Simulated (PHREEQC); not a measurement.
Part of a PHREEQC output (ion-association model, wateq4f.dat) (species under 1e-09 mol/kgw left out):

```
Initial solution 1.

-----------------------------Solution composition------------------------------

	Elements           Molality       Moles

	Br                7.910e-04   7.910e-04
	Ca                2.460e-03   2.460e-03
	Cl                5.940e-03   5.940e-03
	K                 7.600e-03   7.600e-03
	Mg                5.720e-03   5.720e-03
	Mn(2)             9.460e-05   9.460e-05
	Na                3.880e-03   3.880e-03
	S(6)              1.070e-02   1.070e-02

----------------------------Description of solution----------------------------

                                       pH  =   3.910
                                       pe  =  11.200
                        Activity of water  =   0.999
                 Ionic strength (mol/kgw)  =   3.618e-02
                       Mass of water (kg)  =   1.000e+00
                 Total alkalinity (eq/kg)  =  -1.985e-04
                       Temperature (°C)  =  25.00
                  Electrical balance (eq)  =   9.672e-05
 Percent error, 100*(Cat-|An|)/(Cat+|An|)  =   0.21
                               Iterations  =   4
                                  Total H  = 1.110126e+02
                                  Total O  = 5.554902e+01

----------------------------Distribution of species----------------------------

                                               Log       Log       Log    mole V
   Species          Molality    Activity  Molality  Activity     Gamma  cm³/mol

   H+              1.419e-04   1.230e-04    -3.848    -3.910    -0.062      0.00
   H2O             5.551e+01   9.994e-01     1.744    -0.000     0.000     18.07
Br            7.910e-04
   Br-             7.910e-04   6.641e-04    -3.102    -3.178    -0.076     (0)
Ca            2.460e-03
   Ca+2            1.758e-03   9.021e-04    -2.755    -3.045    -0.290     (0)
   CaSO4           7.016e-04   7.075e-04    -3.154    -3.150     0.004     (0)
   CaHSO4+         6.074e-07   5.099e-07    -6.217    -6.292    -0.076     (0)
Cl            5.940e-03
   Cl-             5.939e-03   4.951e-03    -2.226    -2.305    -0.079     (0)
   MnCl+           8.592e-07   7.247e-07    -6.066    -6.140    -0.074     (0)
   MnCl2           1.553e-09   1.566e-09    -8.809    -8.805     0.004     (0)
K             7.600e-03
   K+              7.399e-03   6.167e-03    -2.131    -2.210    -0.079     (0)
   KSO4-           2.013e-04   1.703e-04    -3.696    -3.769    -0.073     (0)
Mg            5.720e-03
   Mg+2            3.870e-03   2.024e-03    -2.412    -2.694    -0.282     (0)
   MgSO4           1.850e-03   1.865e-03    -2.733    -2.729     0.004     (0)
Mn(2)         9.460e-05
   Mn+2            6.883e-05   3.594e-05    -4.162    -4.444    -0.282     (0)
   MnSO4           2.491e-05   2.512e-05    -4.604    -4.600     0.004     (0)
   MnCl+           8.592e-07   7.247e-07    -6.066    -6.140    -0.074     (0)
   MnCl2           1.553e-09   1.566e-09    -8.809    -8.805     0.004     (0)
Na            3.880e-03
   Na+             3.805e-03   3.203e-03    -2.420    -2.494    -0.075     (0)
   NaSO4-          7.456e-05   6.309e-05    -4.127    -4.200    -0.073     (0)
S(6)          1.070e-02
   SO4-2           7.791e-03   3.931e-03    -2.108    -2.406    -0.297     (0)
   MgSO4           1.850e-03   1.865e-03    -2.733    -2.729     0.004     (0)
   CaSO4           7.016e-04   7.075e-04    -3.154    -3.150     0.004     (0)
   KSO4-           2.013e-04   1.703e-04    -3.696    -3.769    -0.073     (0)
   NaSO4-          7.456e-05   6.309e-05    -4.127    -4.200    -0.073     (0)
   HSO4-           5.597e-05   4.702e-05    -4.252    -4.328    -0.076     (0)
   MnSO4           2.491e-05   2.512e-05    -4.604    -4.600     0.004     (0)
   CaHSO4+         6.074e-07   5.099e-07    -6.217    -6.292    -0.076     (0)

------------------------------Saturation indices-------------------------------

  Phase               SI** log IAP   log K(298 K,   1 atm)

  Birnessite      -10.01     33.60   43.60  MnO2
  Brucite         -11.71      5.13   16.84  Mg(OH)2
  Epsomite         -2.96     -5.10   -2.14  MgSO4:7H2O
  Gypsum           -0.87     -5.45   -4.58  CaSO4:2H2O
  H2(g)           -30.22    -33.37   -3.15  H2
  H2O(g)           -1.51     -0.00    1.51  H2O
  Halite           -6.38     -4.80    1.58  NaCl
  Hausmannite     -20.68     40.35   61.03  Mn3O4
  Manganite        -6.85     18.49   25.34  MnOOH
  Mirabilite       -6.28     -7.40   -1.11  Na2SO4:10H2O
  MnCl2:4H2O      -11.77     -9.06    2.71  MnCl2:4H2O
  MnSO4            -9.52     -6.85    2.67  MnSO4
  Nsutite          -8.97     33.60   42.56  MnO2
  O2(g)           -22.75    -25.64   -2.89  O2
  Portlandite     -18.03      4.77   22.80  Ca(OH)2
  Pyrochroite     -11.82      3.38   15.20  Mn(OH)2
  Pyrolusite       -7.78     33.60   41.38  MnO2
  Thenardite       -7.22     -7.39   -0.18  Na2SO4

**For a gas, SI = log10(fugacity). Fugacity = pressure * phi / 1 atm.
  For ideal gases, phi = 1.
```

Q: What share of the Na does its main species hold, and what mean charge does dissolved Na carry?

A: Na+ holds 98 % of the Na; over all its species the charge per Na is 0.96.

Precipitation was switched off in this run. Rows of some solids may be left out of the saturation table.
